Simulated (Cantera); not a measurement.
What does this Cantera script print?

```python
import numpy as np
import cantera as ct

gas_names = """
    C CF CF2 CF3 CF4 CH CHF3 CH2 CH2F2 CH3 CH3F CH4 C2 C2F2 C2F4 C2H C2HF C2H2,acetylene C2H2,vinylidene
    C2H3,vinyl C2H4 C2H5 C2H6 C3 C3H3,propargyl C3H4,allene C3H4,propyne C3H4,cyclo- C3H5,allyl
    C3H6,propylene C3H6,cyclo- C3H7,n-propyl C3H7,i-propyl C3H8 C4 C4H2 C4H4,1,3-cyclo- C4H6,butadiene
    C4H6,2-butyne C4H6,cyclo- C4H8,1-butene C4H8,cis2-buten C4H8,tr2-butene C4H8,isobutene C4H8,cyclo-
    C4H9,n-butyl C4H9,i-butyl C4H9,s-butyl C4H9,t-butyl C4H10,isobutane C4H10,n-butane C5 C5H6,1,3cyclo-
    C5H8,cyclo- C5H10,1-pentene C5H10,cyclo- C5H11,pentyl C5H11,t-pentyl C5H12,n-pentane C5H12,i-pentane
    CH3C(CH3)2CH3 C6H2 C6H5,phenyl C6H6 C6H10,cyclo- C6H12,1-hexene C6H12,cyclo- C6H13,n-hexyl
    C7H7,benzyl C7H8 C7H14,1-heptene C7H15,n-heptyl C7H16,n-heptane C8H8,styrene C8H10,ethylbenz
    C8H16,1-octene C8H17,n-octyl C8H18,isooctane C8H18,n-octane C9H19,n-nonyl C10H8,naphthale
    C10H21,n-decyl C12H9,o-bipheny C12H10,bipheny F F2 H HF H2 H2F2 H3F3 H4F4 H5F5 H6F6 H7F7
""".split()
cond_names = """
    C(gr) C6H6(L) C7H8(L) C8H18(L),n-octa
""".split()


def load(file, names, dense=False):
    # The tables refer to 1 bar. Condensed volumes are neglected.
    table = {s.name: s for s in ct.Species.list_from_file(file)}
    out = []
    for n in names:
        d = dict(table[n].input_data)
        d["thermo"] = dict(d["thermo"], **{"reference-pressure": 1e5})
        if dense:
            d["equation-of-state"] = {"model": "constant-volume", "density": "1e6 g/cm^3"}
        out.append(ct.Species.from_dict(d))
    return out


gas = ct.Solution(thermo="ideal-gas", species=load("nasa_gas.yaml", gas_names))
cond = {s.name: ct.Solution(thermo="fixed-stoichiometry", species=[s], name=s.name)
        for s in load("nasa_condensed.yaml", cond_names, dense=True)}
atoms = {
    'CH2F2': {'C': 1, 'H': 2, 'F': 2},
    'H2': {'H': 2},
}
top_T = {'C(gr)': 4500}  # K; cautious upper limits of use, not melting points


def equilibrate(T, P, feed):
    n = {}
    for name, mol in feed.items():
        for a, k in atoms[name].items():
            n[a] = n.get(a, 0.0) + k * mol
    gas.TPX = T, P, n
    mass = sum(n.values()) * gas.mean_molecular_weight
    gas.equilibrate("TP")
    valid = [c for c in cond.values() if c.min_temp <= T <= top_T.get(c.name, c.max_temp)]
    mix = ct.Mixture([(gas, mass / gas.mean_molecular_weight)] + [(c, 0.0) for c in valid])
    mix.T, mix.P = T, P
    mix.equilibrate("TP", solver="vcs", rtol=1e-11, max_steps=5000)
    return mix


results = []
feed = {'CH2F2': 1, 'H2': 1}  # mol
P = 7800  # Pa
for T in [1050, 1250, 1450, 1650, 1850, 2050, 2250, 2450, 2650, 2850, 3050, 3250]:
    mix = equilibrate(T, P, feed)
    results.append((T, P, feed, dict(zip(mix.species_names, mix.species_moles))))

top = {s: max(r[3][s] / sum(r[3][g] for g in gas_names) for r in results) for s in gas_names}
cols = sorted((s for s in top if top[s] > 1e-06), key=lambda s: -top[s])[:5]
seen = [c for c in cond_names if any(r[3].get(c, 0) > 1e-12 for r in results)]
print("log10 of partial pressures in bar; condensed amounts in mol")
print(f"{'T/K':>10s}" + "".join(f"{s[:9]:>10s}" for s in cols + seen))
for T, P, feed, n in results:
    ng = sum(n[g] for g in gas_names)
    print(f"{T:10.4g}" + "".join(f"{np.log10(max(n[s] / ng * P / 1e5, 1e-99)):10.3f}" for s in cols)
          + "".join(f"{n.get(c, 0):10.4g}" for c in seen))
```

Result:

```
log10 of partial pressures in bar; condensed amounts in mol
       T/K        HF        H2         H        C3         F     C(gr)
      1050    -1.284    -1.586    -8.884   -30.178   -15.155    0.9985
      1250    -1.284    -1.585    -7.108   -23.530   -12.308    0.9997
      1450    -1.284    -1.585    -5.817   -18.734   -10.239    0.9999
      1650    -1.284    -1.585    -4.834   -15.117    -8.667    0.9999
      1850    -1.284    -1.586    -4.062   -12.296    -7.432    0.9995
      2050    -1.285    -1.590    -3.439   -10.036    -6.434    0.9979
      2250    -1.287    -1.600    -2.929    -8.187    -5.611    0.9934
      2450    -1.293    -1.625    -2.509    -6.649    -4.915    0.9834
      2650    -1.304    -1.677    -2.167    -5.349    -4.315    0.9643
      2850    -1.324    -1.772    -1.898    -4.238    -3.782    0.9274
      3050    -1.356    -1.932    -1.702    -3.278    -3.295    0.8109
      3250    -1.422    -2.189    -1.588    -2.441    -2.848    0.1699
```

Cantera equilibrium calculation (NASA polynomials, part measured and part estimated; ideal gas, pure solids and liquids).
